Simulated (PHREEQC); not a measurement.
Part of a PHREEQC output (ion-association model, phreeqc.dat) (species under 1e-09 mol/kgw left out):

```
Initial solution 1.

-----------------------------Solution composition------------------------------

	Elements           Molality       Moles

	Al                7.190e-03   7.190e-03
	Ca                6.936e-03   6.936e-03
	Cl                1.746e-02   1.746e-02
	K                 2.350e-03   2.350e-03
	Li                8.719e-04   8.719e-04
	Mg                1.407e-02   1.407e-02
	N(5)              6.967e-05   6.967e-05
	Na                1.127e-02   1.127e-02  Charge balance
	Pb                1.400e-05   1.400e-05
	S(6)              3.133e-02   3.133e-02
	Si                6.075e-04   6.075e-04
	Sr                4.748e-04   4.748e-04

----------------------------Description of solution----------------------------

                                       pH  =   3.220
                                       pe  =  11.700
    Specific Conductance (µS/cm,  20°C)  = 4519
                        Density (g/cm³)  =   1.00276
                               Volume (L)  =   1.00214
                        Activity of water  =   0.999
                 Ionic strength (mol/kgw)  =   8.526e-02
                       Mass of water (kg)  =   1.000e+00
                 Total alkalinity (eq/kg)  =  -1.151e-03
                       Temperature (°C)  =  20.00
                  Electrical balance (eq)  =   2.191e-17
 Percent error, 100*(Cat-|An|)/(Cat+|An|)  =   0.00
                               Iterations  =  11
                                  Total H  = 1.110160e+02
                                  Total O  = 5.563419e+01

----------------------------Distribution of species----------------------------

                                               Log       Log       Log    mole V
   Species          Molality    Activity  Molality  Activity     Gamma  cm³/mol

   H+              7.233e-04   6.026e-04    -3.141    -3.220    -0.079      0.00
   H2O             5.551e+01   9.987e-01     1.744    -0.001     0.000     18.05
Al            7.190e-03
   AlSO4+          5.083e-03   4.008e-03    -2.294    -2.397    -0.103     (0)
   Al+3            1.100e-03   2.125e-04    -2.958    -3.673    -0.714    -40.87
   Al(SO4)2-       9.999e-04   7.884e-04    -3.000    -3.103    -0.103     (0)
   AlOH+2          6.175e-06   2.519e-06    -5.209    -5.599    -0.389    -26.99
   AlHSO4+2        5.228e-07   2.055e-07    -6.282    -6.687    -0.405     (0)
   Al(OH)2+        2.611e-08   2.087e-08    -7.583    -7.681    -0.097     (0)
Ca            6.936e-03
   Ca+2            4.810e-03   1.980e-03    -2.318    -2.703    -0.385    -17.57
   CaSO4           2.117e-03   2.158e-03    -2.674    -2.666     0.009      7.30
   CaHSO4+         1.008e-05   7.982e-06    -4.997    -5.098    -0.101     (0)
Cl            1.746e-02
   Cl-             1.746e-02   1.361e-02    -1.758    -1.866    -0.108     18.14
   PbCl+           1.210e-06   9.583e-07    -5.917    -6.018    -0.101      7.89
   PbCl2           2.229e-08   2.273e-08    -7.652    -7.643     0.009     34.54
K             2.350e-03
   K+              2.260e-03   1.757e-03    -2.646    -2.755    -0.109      9.04
   KSO4-           9.005e-05   7.196e-05    -4.046    -4.143    -0.097     34.20
Li            8.719e-04
   Li+             8.480e-04   6.832e-04    -3.072    -3.165    -0.094     -1.03
   LiSO4-          2.391e-05   1.900e-05    -4.621    -4.721    -0.100     (0)
Mg            1.407e-02
   Mg+2            9.088e-03   3.877e-03    -2.042    -2.412    -0.370    -21.02
   MgSO4           4.979e-03   5.078e-03    -2.303    -2.294     0.009      5.63
N(5)          6.967e-05
   NO3-            6.967e-05   5.349e-05    -4.157    -4.272    -0.115     29.22
   PbNO3+          2.005e-09   1.588e-09    -8.698    -8.799    -0.101     (0)
Na            1.127e-02
   Na+             1.093e-02   8.699e-03    -1.961    -2.061    -0.099     -1.40
   NaSO4-          3.365e-04   2.689e-04    -3.473    -3.570    -0.097     16.17
Pb            1.400e-05
   PbSO4           7.047e-06   7.187e-06    -5.152    -5.143     0.009     (0)
   Pb+2            5.104e-06   2.006e-06    -5.292    -5.698    -0.405    -14.87
   PbCl+           1.210e-06   9.583e-07    -5.917    -6.018    -0.101      7.89
   Pb(SO4)2-2      6.111e-07   2.402e-07    -6.214    -6.619    -0.405     (0)
   PbCl2           2.229e-08   2.273e-08    -7.652    -7.643     0.009     34.54
   PbNO3+          2.005e-09   1.588e-09    -8.698    -8.799    -0.101     (0)
S(6)          3.133e-02
   SO4-2           1.611e-02   6.369e-03    -1.793    -2.196    -0.403     14.74
   AlSO4+          5.083e-03   4.008e-03    -2.294    -2.397    -0.103     (0)
   MgSO4           4.979e-03   5.078e-03    -2.303    -2.294     0.009      5.63
   CaSO4           2.117e-03   2.158e-03    -2.674    -2.666     0.009      7.30
   Al(SO4)2-       9.999e-04   7.884e-04    -3.000    -3.103    -0.103     (0)
   HSO4-           4.235e-04   3.353e-04    -3.373    -3.475    -0.101     40.14
   NaSO4-          3.365e-04   2.689e-04    -3.473    -3.570    -0.097     16.17
   SrSO4           1.530e-04   1.560e-04    -3.815    -3.807     0.009     24.04
   KSO4-           9.005e-05   7.196e-05    -4.046    -4.143    -0.097     34.20
   LiSO4-          2.391e-05   1.900e-05    -4.621    -4.721    -0.100     (0)
   CaHSO4+         1.008e-05   7.982e-06    -4.997    -5.098    -0.101     (0)
   PbSO4           7.047e-06   7.187e-06    -5.152    -5.143     0.009     (0)
   Pb(SO4)2-2      6.111e-07   2.402e-07    -6.214    -6.619    -0.405     (0)
   AlHSO4+2        5.228e-07   2.055e-07    -6.282    -6.687    -0.405     (0)
Si            6.075e-04
   H4SiO4          6.075e-04   6.195e-04    -3.216    -3.208     0.009     52.53
Sr            4.748e-04
   Sr+2            3.218e-04   1.333e-04    -3.492    -3.875    -0.383    -17.08
   SrSO4           1.530e-04   1.560e-04    -3.815    -3.807     0.009     24.04

------------------------------Saturation indices-------------------------------

  Phase               SI** log IAP   log K(293 K,   1 atm)

  Al(OH)3(a)       -5.15      5.99   11.13  Al(OH)3
  Alunite           1.92      1.15   -0.77  KAl3(SO4)2(OH)6
  Anglesite        -0.08     -7.89   -7.82  PbSO4
  Anorthite       -17.24    -37.09  -19.86  CaAl2Si2O8
  Ca-Montmorillonite  -5.49    -51.25  -45.76  Ca0.165Al2.33Si3.67O10(OH)2
  Celestite         0.56     -6.07   -6.63  SrSO4
  Chalcedony        0.40     -3.21   -3.61  SiO2
  Chlorite(14A)   -47.78     22.49   70.27  Mg5Al2Si3O10(OH)8
  Chrysotile      -27.16      5.67   32.83  Mg3Si2O5(OH)4
  Gibbsite         -2.41      5.99    8.40  Al(OH)3
  Gypsum           -0.32     -4.90   -4.58  CaSO4:2H2O
  H2(g)           -29.88    -32.97   -3.09  H2
  H2O(g)           -1.63     -0.00    1.63  H2O
  Halite           -5.49     -3.93    1.57  NaCl
  Illite           -8.57    -49.52  -40.95  K0.6Mg0.25Al2.3Si3.5O10(OH)2
  K-mica           -4.64      8.80   13.45  KAl3Si3O10(OH)2
  Kaolinite        -2.32      5.56    7.88  Al2Si2O5(OH)4
  O2(g)           -25.23    -28.09   -2.85  O2
  Pb(OH)2          -7.58      0.74    8.32  Pb(OH)2
  Quartz            0.85     -3.21   -4.06  SiO2
  Sepiolite       -17.46     -1.57   15.89  Mg2Si3O7.5OH:3H2O
  Sepiolite(d)    -20.23     -1.57   18.66  Mg2Si3O7.5OH:3H2O
  SiO2(a)          -0.45     -3.21   -2.75  SiO2
  Sylvite          -5.50     -4.62    0.87  KCl
  Talc            -22.72     -0.74   21.98  Mg3Si4O10(OH)2

**For a gas, SI = log10(fugacity). Fugacity = pressure * phi / 1 atm.
  For ideal gases, phi = 1.
```

What share of the Al does its main species hold, and what mean charge does dissolved Al carry?

AlSO4+ holds 71 % of the Al; over all its species the charge per Al is 1.03.

This is a speciation only: nothing precipitates in the calculation. The solution is supersaturated, for example in Celestite, Quartz (slow to form), so a real one may precipitate; this is no full list. Species that the database lacks are ignored. Rows of some solids may be left out of the saturation table. The printed conductance leaves out ions that have no diffusion coefficient in the database.
